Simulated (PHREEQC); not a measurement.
Part of a PHREEQC output (ion-association model, phreeqc.dat) (species under 1e-09 mol/kgw left out):

```
Initial solution 1.

-----------------------------Solution composition------------------------------

	Elements           Molality       Moles

	C(4)              3.399e-04   3.399e-04  Equilibrium with CO2(g)
	F                 3.360e-02   3.360e-02
	N(-3)             1.300e-03   1.300e-03

----------------------------Description of solution----------------------------

                                       pH  =   2.402      Charge balance
                                       pe  =   4.000
    Specific Conductance (µS/cm,  25°C)  = 1761
                        Density (g/cm³)  =   0.99737
                               Volume (L)  =   1.00335
                        Activity of water  =   0.999
                 Ionic strength (mol/kgw)  =   5.556e-03
                       Mass of water (kg)  =   1.000e+00
                 Total alkalinity (eq/kg)  =  -3.230e-02
                       Total CO2 (mol/kg)  =   3.399e-04
                       Temperature (°C)  =  25.00
                  Electrical balance (eq)  =  -3.605e-12
 Percent error, 100*(Cat-|An|)/(Cat+|An|)  =  -0.00
                               Iterations  =   8
                                  Total H  = 1.110499e+02
                                  Total O  = 5.550690e+01

----------------------------Distribution of species----------------------------

                                               Log       Log       Log    mole V
   Species          Molality    Activity  Molality  Activity     Gamma  cm³/mol

   H+              4.256e-03   3.962e-03    -2.371    -2.402    -0.031      0.00
   H2O             5.551e+01   9.993e-01     1.744    -0.000     0.000     18.07
C(4)          3.399e-04
   CO2             3.398e-04   3.403e-04    -3.469    -3.468     0.001     34.43
   HCO3-           4.124e-08   3.817e-08    -7.385    -7.418    -0.034     24.73
   (CO2)2          2.122e-09   2.125e-09    -8.673    -8.673     0.001     68.87
F             3.360e-02
   HF              2.751e-02   2.755e-02    -1.560    -1.560     0.001     12.50
   F-              5.026e-03   4.636e-03    -2.299    -2.334    -0.035     -1.27
   HF2-            5.306e-04   4.901e-04    -3.275    -3.310    -0.035     22.10
N(-3)         1.300e-03
   NH4+            1.300e-03   1.197e-03    -2.886    -2.922    -0.036     18.00

------------------------------Saturation indices-------------------------------

  Phase               SI** log IAP   log K(298 K,   1 atm)

  CO2(g)           -2.00     -3.47   -1.47  CO2	 Pressure   0.0 atm, phi 1.000
  H2(g)           -12.85    -15.95   -3.10  H2
  H2O(g)           -1.50     -0.00    1.50  H2O
  NH3(g)          -11.56     -9.76    1.80  NH3
  O2(g)           -57.58    -60.47   -2.89  O2

**For a gas, SI = log10(fugacity). Fugacity = pressure * phi / 1 atm.
  For ideal gases, phi = 1.
```

**Question.** What share of the F does its main species hold, and what mean charge does dissolved F carry?

**Answer.** HF holds 82 % of the F; over all its species the charge per F is -0.17.

No solid was allowed to form. Rows of some solids may be left out of the saturation table. The pe isn't typed and stays at its default of 4, so the indices of metals, sulfur and redox gases mean little. The printed conductance leaves out ions that have no diffusion coefficient in the database.
